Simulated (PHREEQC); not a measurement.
Part of a PHREEQC output (ion-association model, wateq4f.dat) (species under 1e-09 mol/kgw left out):

```
Initial solution 1.

-----------------------------Solution composition------------------------------

	Elements           Molality       Moles

	Cs                3.100e-03   3.100e-03
	F                 3.100e-03   3.100e-03
	Li                1.100e-03   1.100e-03
	S(6)              8.100e-03   8.100e-03
	Zn                8.100e-03   8.100e-03

----------------------------Description of solution----------------------------

                                       pH  =   8.006      Charge balance
                                       pe  =   4.000
                        Activity of water  =   1.000
                 Ionic strength (mol/kgw)  =   2.567e-02
                       Mass of water (kg)  =   1.000e+00
                 Total alkalinity (eq/kg)  =   1.100e-03
                       Temperature (°C)  =  25.00
                  Electrical balance (eq)  =   7.170e-16
 Percent error, 100*(Cat-|An|)/(Cat+|An|)  =   0.00
                               Iterations  =  12
                                  Total H  = 1.110135e+02
                                  Total O  = 5.553972e+01

----------------------------Distribution of species----------------------------

                                               Log       Log       Log    mole V
   Species          Molality    Activity  Molality  Activity     Gamma  cm³/mol

   OH-             1.188e-06   1.014e-06    -5.925    -5.994    -0.069     (0)
   H+              1.122e-08   9.871e-09    -7.950    -8.006    -0.055      0.00
   H2O             5.551e+01   9.996e-01     1.744    -0.000     0.000     18.07
Cs            3.100e-03
   Cs+             3.100e-03   2.660e-03    -2.509    -2.575    -0.067     (0)
F             3.100e-03
   F-              2.981e-03   2.543e-03    -2.526    -2.595    -0.069     (0)
   ZnF+            1.191e-04   1.022e-04    -3.924    -3.991    -0.067     (0)
   HF              3.742e-08   3.765e-08    -7.427    -7.424     0.003     (0)
Li            1.100e-03
   Li+             1.085e-03   9.403e-04    -2.965    -3.027    -0.062     (0)
   LiSO4-          1.513e-05   1.304e-05    -4.820    -4.885    -0.065     (0)
S(6)          8.100e-03
   SO4-2           5.777e-03   3.176e-03    -2.238    -2.498    -0.260     (0)
   ZnSO4           2.106e-03   2.118e-03    -2.677    -2.674     0.003     (0)
   Zn(SO4)2-2      1.009e-04   5.469e-05    -3.996    -4.262    -0.266     (0)
   LiSO4-          1.513e-05   1.304e-05    -4.820    -4.885    -0.065     (0)
   HSO4-           3.549e-09   3.048e-09    -8.450    -8.516    -0.066     (0)
Zn            8.100e-03
   Zn+2            5.041e-03   2.845e-03    -2.298    -2.546    -0.248     (0)
   ZnSO4           2.106e-03   2.118e-03    -2.677    -2.674     0.003     (0)
   ZnOH+           3.682e-04   3.159e-04    -3.434    -3.500    -0.067     (0)
   Zn(OH)2         3.651e-04   3.673e-04    -3.438    -3.435     0.003     (0)
   ZnF+            1.191e-04   1.022e-04    -3.924    -3.991    -0.067     (0)
   Zn(SO4)2-2      1.009e-04   5.469e-05    -3.996    -4.262    -0.266     (0)
   Zn(OH)3-        1.371e-07   1.176e-07    -6.863    -6.929    -0.067     (0)

------------------------------Saturation indices-------------------------------

  Phase               SI** log IAP   log K(298 K,   1 atm)

  Bianchite        -3.28     -5.04   -1.76  ZnSO4:6H2O
  Goslarite        -3.09     -5.05   -1.96  ZnSO4:7H2O
  H2(g)           -24.01    -27.16   -3.15  H2
  H2O(g)           -1.51     -0.00    1.51  H2O
  O2(g)           -35.17    -38.06   -2.89  O2
  Zincite(c)        2.33     13.47   11.14  ZnO
  Zincosite        -8.05     -5.04    3.01  ZnSO4
  Zn(OH)2-a         1.02     13.47   12.45  Zn(OH)2
  Zn(OH)2-b         1.72     13.47   11.75  Zn(OH)2
  Zn(OH)2-c         1.27     13.47   12.20  Zn(OH)2
  Zn(OH)2-e         1.97     13.47   11.50  Zn(OH)2
  Zn(OH)2-g         1.76     13.47   11.71  Zn(OH)2
  Zn2(OH)2SO4       0.92      8.42    7.50  Zn2(OH)2SO4
  Zn3O(SO4)2      -15.64      3.38   19.02  ZnO:2ZnSO4
  Zn4(OH)6SO4       6.95     35.35   28.40  Zn4(OH)6SO4
  ZnF2             -6.22     -7.74   -1.52  ZnF2
  ZnMetal         -36.30    -10.55   25.76  Zn
  ZnO(a)            2.16     13.47   11.31  ZnO
  ZnSO4:H2O        -4.47     -5.04   -0.57  ZnSO4:H2O

**For a gas, SI = log10(fugacity). Fugacity = pressure * phi / 1 atm.
  For ideal gases, phi = 1.
```

What share of the Zn does its main species hold, and what mean charge does dissolved Zn carry?

Zn+2 holds 62 % of the Zn; over all its species the charge per Zn is 1.28.

Precipitation was switched off in this run. Saturation is exceeded, for instance for Zn(OH)2-e, Zn4(OH)6SO4; the values hold only as long as no solid forms. Complexes and solids missing from the database can't appear. Rows of some solids may be left out of the saturation table. The pe isn't typed and stays at its default of 4, so the indices of metals, sulfur and redox gases mean little.
